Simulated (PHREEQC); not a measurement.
Part of a PHREEQC output (Pitzer model, pitzer.dat) (species under 1e-09 mol/kgw left out):

```
Initial solution 1.

-----------------------------Solution composition------------------------------

	Elements           Molality       Moles

	C(4)              2.500e-02   2.500e-02
	Cl                9.800e+00   9.800e+00
	Mg                4.900e+00   4.900e+00
	Na                2.500e-02   2.500e-02

----------------------------Description of solution----------------------------

                                       pH  =   4.568      Charge balance
                                       pe  =   4.000
    Specific Conductance (µS/cm,  30°C)  = 144947
                        Density (g/cm³)  =   1.28578
                               Volume (L)  =   1.14217
                        Activity of water  =   0.451
                 Ionic strength (mol/kgw)  =   1.472e+01
                       Mass of water (kg)  =   1.000e+00
                 Total alkalinity (eq/kg)  =   2.500e-02
                       Total CO2 (mol/kg)  =   2.500e-02
                       Temperature (°C)  =  30.00
                  Electrical balance (eq)  =  -1.214e-11
 Percent error, 100*(Cat-|An|)/(Cat+|An|)  =  -0.00
                               Iterations  =  29
                         Gamma iterations  =  10
                      Osmotic coefficient  =   2.99718
                         Density of water  =   0.99564
                                  Total H  = 1.110313e+02
                                  Total O  = 5.557817e+01

----------------------------Distribution of species----------------------------

                                                    MacInnes  MacInnes
                                MacInnes       Log       Log       Log    mole V
   Species          Molality    Activity  Molality  Activity     Gamma  cm³/mol

   H+              1.544e-07   2.702e-05    -6.811    -4.568     2.243      0.00
   OH-             4.843e-08   2.450e-10    -7.315    -9.611    -2.296     15.84
   H2O             5.551e+01   4.510e-01     1.744    -0.346     0.000     18.09
C(4)          2.500e-02
   HCO3-           1.879e-02   1.389e-04    -1.726    -3.857    -2.131     51.54
   CO2             3.165e-03   1.730e-02    -2.500    -1.762     0.738     34.68
   MgCO3           2.941e-03   2.941e-03    -2.532    -2.532     0.000    -17.09
   CO3-2           1.079e-04   2.586e-10    -3.967    -9.587    -5.620     17.59
Cl            9.800e+00
   Cl-             9.800e+00   8.455e+00     0.991     0.927    -0.064     21.03
Mg            4.900e+00
   Mg+2            4.897e+00   1.000e+03     0.690     4.096     3.406    -14.16
   MgCO3           2.941e-03   2.941e-03    -2.532    -2.532     0.000    -17.09
   MgOH+           1.171e-04   4.967e-04    -3.931    -3.304     0.627     (0)
Na            2.500e-02
   Na+             2.500e-02   4.632e-01    -1.602    -0.334     1.268      2.75

------------------------------Saturation indices-------------------------------

  Phase               SI** log IAP   log K(303 K,   1 atm)

  Bischofite       -0.66      3.88    4.53  MgCl2:6H2O
  Brucite          -4.30    -15.13  -10.82  Mg(OH)2
  CO2(g)           -0.24     -1.76   -1.52  CO2
  H2O(g)           -1.72     -0.35    1.38  H2O
  Halite           -1.00      0.59    1.59  NaCl
  Magnesite         2.36     -5.49   -7.85  MgCO3
  MgCl2_2H2O       -8.89      5.26   14.15  MgCl2:2H2O
  MgCl2_4H2O       -2.31      4.57    6.88  MgCl2:4H2O
  Nahcolite        -3.75    -14.49  -10.74  NaHCO3
  Natron          -12.89    -13.71   -0.82  Na2CO3:10H2O
  Trona           -14.05    -25.44  -11.38  Na3H(CO3)2:2H2O

**For a gas, SI = log10(fugacity). Fugacity = pressure * phi / 1 atm.
  For ideal gases, phi = 1.
```

Task: What share of the C does its main species hold, and what mean charge does dissolved C carry?

Result: HCO3- holds 75 % of the C; over all its species the charge per C is -0.76.

This is a speciation only: nothing precipitates in the calculation. Examples of supersaturated solids here: Magnesite (slow to form). Others may be too. In brines, pH and single-ion activities rest on the MacInnes convention. Rows of some solids may be left out of the saturation table. The pe isn't typed and stays at its default of 4, so the indices of metals, sulfur and redox gases mean little.
